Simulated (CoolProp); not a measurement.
A single-stage vapour-compression cycle with the fluid: evaporating at 241.15 K (dew point), condensing at 289.15 K (bubble point), superheat 10 K, subcooling 8 K, compressor efficiency 0.75, no pressure losses. The same conditions are run with several fluids, on thermodynamics alone (safety and materials aside).

Model: reference Helmholtz-energy equation of state of each fluid (sulfur hexafluoride: Guder 2009; sulfur dioxide: Gao 2016; n-butane: Bücker 2006; ammonia: Gao 2020; isobutene: Lemmon 2005; R1234yf: Lemmon 2022), in CoolProp.

| fluid | cooling COP | pressure ratio | discharge temperature (K) | refrigerating effect (kJ/kg) | volumetric capacity (kJ/m³) |
|---|---|---|---|---|---|
| sulfur hexafluoride | 2.86 | [?] | 305.4 | [?] | 2490 |
| sulfur dioxide | 3.13 | 8.42 | 430.9 | 360 | 381 |
| n-butane | 3.35 | 7.13 | 315.8 | 337 | 242 |
| ammonia | 3.09 | 6.96 | 432.2 | [?] | [?] |
| isobutene | 3.34 | [?] | 321.1 | [?] | 315 |
| R1234yf | 3.21 | 5.81 | 309.2 | [?] | 716 |

Task: Some entries are withheld; supply them.

Result: 
- sulfur hexafluoride, pressure ratio: 4.15
- sulfur hexafluoride, refrigerating effect (kJ/kg): 70.1
- ammonia, refrigerating effect (kJ/kg): 1210
- ammonia, volumetric capacity (kJ/m³): 1090
- isobutene, pressure ratio: 6.79
- isobutene, refrigerating effect (kJ/kg): 340
- R1234yf, refrigerating effect (kJ/kg): 140
